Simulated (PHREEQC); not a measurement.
Part of a PHREEQC output (ion-association model, phreeqc.dat) (species under 1e-09 mol/kgw left out):

```
Initial solution 1.

-----------------------------Solution composition------------------------------

	Elements           Molality       Moles

	F                 8.800e-02   8.800e-02
	N(-3)             2.300e-02   2.300e-02

----------------------------Description of solution----------------------------

                                       pH  =   2.661      Charge balance
                                       pe  =   4.000
    Specific Conductance (µS/cm,  25°C)  = 3347
                        Density (g/cm³)  =   0.99798
                               Volume (L)  =   1.00418
                        Activity of water  =   0.998
                 Ionic strength (mol/kgw)  =   2.548e-02
                       Mass of water (kg)  =   1.000e+00
                 Total alkalinity (eq/kg)  =  -6.500e-02
                       Temperature (°C)  =  25.00
                  Electrical balance (eq)  =   3.453e-15
 Percent error, 100*(Cat-|An|)/(Cat+|An|)  =   0.00
                               Iterations  =   8
                                  Total H  = 1.111694e+02
                                  Total O  = 5.550622e+01

----------------------------Distribution of species----------------------------

                                               Log       Log       Log    mole V
   Species          Molality    Activity  Molality  Activity     Gamma  cm³/mol

   H+              2.478e-03   2.182e-03    -2.606    -2.661    -0.055      0.00
   H2O             5.551e+01   9.981e-01     1.744    -0.001     0.000     18.07
F             8.800e-02
   HF              5.789e-02   5.823e-02    -1.237    -1.235     0.003     12.50
   F-              2.085e-02   1.779e-02    -1.681    -1.750    -0.069     -1.19
   HF2-            4.631e-03   3.976e-03    -2.334    -2.401    -0.066     22.18
N(-3)         2.300e-02
   NH4+            2.300e-02   1.949e-02    -1.638    -1.710    -0.072     18.07
   NH3             5.059e-09   5.089e-09    -8.296    -8.293     0.003     24.42

------------------------------Saturation indices-------------------------------

  Phase               SI** log IAP   log K(298 K,   1 atm)

  H2(g)           -13.37    -16.47   -3.10  H2
  H2O(g)           -1.50     -0.00    1.50  H2O
  NH3(g)          -10.09     -8.29    1.80  NH3
  O2(g)           -56.54    -59.44   -2.89  O2

**For a gas, SI = log10(fugacity). Fugacity = pressure * phi / 1 atm.
  For ideal gases, phi = 1.
```

Task: What share of the F does its main species hold, and what mean charge does dissolved F carry?

Result: HF holds 66 % of the F; over all its species the charge per F is -0.29.

No solid was allowed to form. Species that the database lacks are ignored. Rows of some solids may be left out of the saturation table. The pe isn't typed and stays at its default of 4, so the indices of metals, sulfur and redox gases mean little. The printed conductance leaves out ions that have no diffusion coefficient in the database.
